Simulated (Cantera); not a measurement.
A perfectly stirred reactor is fed with 58.5 % CH4, 41.0 % CO2, 0.544 % N2, at 1000000 Pa; it is held at 2100 K, and followed from long to short residence time.

Cantera simulation using GRI-Mech 3.0 (53 species, 325 reactions); the numbers are that mechanism's predictions, not measurements.

x: mole fraction; the columns are a selection and need not sum to one.

```tsv
τ (s)	x CH4	x CO2	x HO2	x C2H2	x C2H6
5.6	0.00682	4.37e-5	<1e-12	0.0401	1.54e-6
1.4	0.00700	0.000161	<1e-12	0.0405	1.60e-6
0.36	0.00762	0.000589	<1e-12	0.0418	[?]
0.091	0.00956	0.00202	<1e-12	0.0461	[?]
0.023	0.0143	0.00583	<1e-12	0.0570	[?]
0.0058	0.0235	0.0142	3.05e-12	0.0774	[?]
0.0015	0.0397	0.0312	1.11e-11	0.104	[?]
```

Q: Some entries are withheld; supply them.

A: 
- 0.36, x C2H6: 1.83e-6
- 0.091, x C2H6: 2.65e-6
- 0.023, x C2H6: 5.52e-6
- 0.0058, x C2H6: 1.52e-5
- 0.0015, x C2H6: 4.70e-5
